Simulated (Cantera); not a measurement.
# Equilibrium for fluorocarbon and chlorocarbon gases: CCl4 + H2

Input: 1 mol CCl4, 0.41 mol H2, held at 1975 °C.

Equilibrium computed with Cantera from the NASA thermochemical tables; the gas is ideal and each condensed phase is pure. Candidate condensed phases: C, C6H6, C7H8, C8H18; 91 gas species. Rates play no part.

```csv
P (Pa),log p Cl,log p HCl,log p H,log p Cl2,log p H2,log p C3,log p C2Cl2,log p C,n C(graphite)
1,-5.08,-6.53,-5.86,-10.63,-7.45,-8.20,-13.21,-8.45,0.989
10,-4.09,-4.92,-5.24,-8.65,-6.20,-8.20,-11.22,-8.45,0.999
100,-3.10,-3.72,-5.03,-6.67,-5.79,-8.20,-9.24,-8.45,1.000
1000,-2.10,-2.69,-5.00,-4.67,-5.73,-8.20,-7.25,-8.45,1.000
10000,-1.11,-1.68,-4.97,-2.70,-5.68,-8.20,-5.27,-8.45,1.000
100000,-0.20,-0.63,-4.84,-0.87,-5.42,-8.20,-3.44,-8.45,0.997
```
log p: log10 of the partial pressure in bar; n: condensed amount in mol.

From 1.00 Pa to 100000 Pa the condensed part is C(graphite). The main C-bearing gas is C3 at 1.00 Pa and C2Cl2 at 100000 Pa.
